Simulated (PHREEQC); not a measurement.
Part of a PHREEQC output (ion-association model, phreeqc.dat) (species under 1e-09 mol/kgw left out):

```
Initial solution 1.

-----------------------------Solution composition------------------------------

	Elements           Molality       Moles

	C(4)              3.800e-06   3.800e-06
	Na                5.800e-03   5.800e-03
	P                 2.900e-03   2.900e-03

----------------------------Description of solution----------------------------

                                       pH  =   9.166      Charge balance
                                       pe  =   4.000
    Specific Conductance (µS/cm,  25°C)  = 533
                        Density (g/cm³)  =   0.99744
                               Volume (L)  =   1.00298
                        Activity of water  =   1.000
                 Ionic strength (mol/kgw)  =   8.639e-03
                       Mass of water (kg)  =   1.000e+00
                 Total alkalinity (eq/kg)  =   2.900e-03
                       Total CO2 (mol/kg)  =   3.800e-06
                       Temperature (°C)  =  25.00
                  Electrical balance (eq)  =  -3.303e-15
 Percent error, 100*(Cat-|An|)/(Cat+|An|)  =  -0.00
                               Iterations  =   9
                                  Total H  = 1.110154e+02
                                  Total O  = 5.551784e+01

----------------------------Distribution of species----------------------------

                                               Log       Log       Log    mole V
   Species          Molality    Activity  Molality  Activity     Gamma  cm³/mol

   OH-             1.636e-05   1.482e-05    -4.786    -4.829    -0.043     -4.04
   H2O             5.551e+01   9.999e-01     1.744    -0.000     0.000     18.07
C(4)          3.800e-06
   HCO3-           3.449e-06   3.140e-06    -5.462    -5.503    -0.041     24.76
   CO3-2           3.138e-07   2.157e-07    -6.503    -6.666    -0.163     -5.04
   NaCO3-          2.324e-08   2.109e-08    -7.634    -7.676    -0.042     -0.94
   NaHCO3          9.257e-09   9.275e-09    -8.034    -8.033     0.001      1.80
   CO2             4.813e-09   4.822e-09    -8.318    -8.317     0.001     34.43
Na            5.800e-03
   Na+             5.778e-03   5.252e-03    -2.238    -2.280    -0.041     -1.39
   NaHPO4-         2.196e-05   1.999e-05    -4.658    -4.699    -0.041     34.08
   NaCO3-          2.324e-08   2.109e-08    -7.634    -7.676    -0.042     -0.94
   NaHCO3          9.257e-09   9.275e-09    -8.034    -8.033     0.001      1.80
P             2.900e-03
   HPO4-2          2.851e-03   1.952e-03    -2.545    -2.709    -0.165      6.94
   H2PO4-          2.358e-05   2.147e-05    -4.627    -4.668    -0.041     33.27
   NaHPO4-         2.196e-05   1.999e-05    -4.658    -4.699    -0.041     34.08
   PO4-3           3.093e-06   1.289e-06    -5.510    -5.890    -0.380    -22.73

------------------------------Saturation indices-------------------------------

  Phase               SI** log IAP   log K(298 K,   1 atm)

  CO2(g)           -6.85     -8.32   -1.47  CO2
  H2(g)           -26.38    -29.48   -3.10  H2
  H2O(g)           -1.50     -0.00    1.50  H2O
  O2(g)           -30.53    -33.42   -2.89  O2

**For a gas, SI = log10(fugacity). Fugacity = pressure * phi / 1 atm.
  For ideal gases, phi = 1.
```

Q: What share of the C does its main species hold, and what mean charge does dissolved C carry?

A: HCO3- holds 91 % of the C; over all its species the charge per C is -1.08.

This is a speciation only: nothing precipitates in the calculation. Species that the database lacks are ignored. Rows of some solids may be left out of the saturation table. The pe isn't typed and stays at its default of 4, so the indices of metals, sulfur and redox gases mean little.
